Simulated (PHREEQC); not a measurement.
Model water analysis in mg/kgw, 90 °C, pH 6.63, pe -0.1:

```
constituent           mg/kgw
------------------  --------
Na                    0.0263
K                   0.000987
Ca                   0.00867
Mg                   0.00778
Cl                   0.00537
S(6) as SO4           0.0318
Alkalinity as HCO3    0.0852
Si as SiO2          7.88e-05
```

Valence states are taken as typed.

The numbers come from PHREEQC with the ion-association model, wateq4f.dat.

Each row changes one thing in this solution. This is a speciation only: nothing precipitates in the calculation.

| case | ionic strength (mol/kgw) | HCO3- (mol/kgw) | CO2 (mol/kgw) | MgOH+ (mol/kgw) | MgSO4 (mol/kgw) | HSO4- (mol/kgw) | SI of Quartz (SiO2) | SI of Brucite (Mg(OH)2) |
|---|---|---|---|---|---|---|---|---|
| as made | 3.33e-6 | 4.32e-8 | 2.41e-8 | 6.08e-10 | 9.60e-11 | 4.10e-11 | -5.69 | -6.52 |
| all concentrations times 3 at the same typed pH | 9.51e-6 | 2.84e-6 | 1.58e-6 | 1.81e-9 | 8.50e-10 | 1.22e-10 | -5.21 | -6.05 |
| Mg from 0.00778 to 0.0233 mg/kgw | 4.60e-6 | 4.14e-8 | 2.31e-8 | 1.82e-9 | 2.86e-10 | 4.09e-11 | -5.69 | -6.05 |

Away from 25 °C the constants follow the database's enthalpies or fits; those with neither stay at their 25 °C values.
